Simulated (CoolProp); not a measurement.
A single-stage vapour-compression cycle with R1234yf: evaporating at 219.15 K (dew point), condensing at 256.15 K (bubble point), superheat 2 K, subcooling 5 K, compressor efficiency 0.6, no pressure losses. Each further row changes one setting.

Model: reference Helmholtz-energy equation of state, Lemmon 2022, in CoolProp.

```tsv
case	cooling COP	pressure ratio	discharge temperature (K)	refrigerating effect (kJ/kg)	volumetric capacity (kJ/m³)
as stated	3.18	5.69	285.3	156	295
evaporating temperature 224.15 K	3.84	4.33	…	160	390
condensing temperature 251.15 K	3.76	…	277.9	163	307
subcooling 10 K	3.30	5.69	285.3	163	307
superheat 12 K	3.18	5.69	296.2	164	295
compressor efficiency 0.5	…	5.69	296.2	156	295
```

### Question
What belongs in the gaps?

### Answer

- evaporating temperature 224.15 K, discharge temperature (K): 280.7
- condensing temperature 251.15 K, pressure ratio: 4.66
- compressor efficiency 0.5, cooling COP: 2.65
